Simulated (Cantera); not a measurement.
Charge: 1 mol CHF₃, 2.3 mol H₂, equilibrated at 850 K and 1.80 mbar.

Cantera equilibrium calculation (NASA polynomials, part measured and part estimated; ideal gas, pure solids and liquids). Candidate condensed phases: C, C₆H₆, C₇H₈, C₈H₁₈; 95 gas species. Kinetics and transport are ignored.

Base state: HF 0.698, H₂ 0.302, CH₄ 0.000102 (mole fractions); condensed: C(graphite).

What changes in the equilibrium state with this change: temperature from 850 K to 2248.15 K?


```json
[
 {"species": "HF", "before": "0.698", "after": "0.667"},
 {"species": "H₂", "before": "0.302", "after": "0.246"},
 {"species": "H", "before": "<1e-9", "after": "0.0859"},
 {"species": "C₂H₂ (acetylene)", "before": "<1e-9", "after": "0.000814"},
 {"species": "F", "before": "<1e-9", "after": "0.000235"},
 {"species": "C₂H", "before": "<1e-9", "after": "1.12e-5"},
 {"species": "CH₄", "before": "0.000102", "after": "2.58e-8"},
 {"species": "C(graphite), mol", "before": "1.000", "after": "0.992"}
]
```

What changes in the equilibrium state with this change: temperature from 850 K to 2723.15 K?


```json
[
 {"species": "HF", "before": "0.698", "after": "0.547"},
 {"species": "H", "before": "<1e-9", "after": "0.366"},
 {"species": "H₂", "before": "0.302", "after": "0.0629"},
 {"species": "F", "before": "<1e-9", "after": "0.0113"},
 {"species": "C₃", "before": "<1e-9", "after": "0.00663"},
 {"species": "C₂H₂ (acetylene)", "before": "<1e-9", "after": "0.00161"},
 {"species": "C", "before": "<1e-9", "after": "0.00154"},
 {"species": "C₂H", "before": "<1e-9", "after": "0.00104"},
 {"species": "CF", "before": "<1e-9", "after": "0.000693"},
 {"species": "C(graphite), mol", "before": "1.000", "after": "0.844"}
]
```
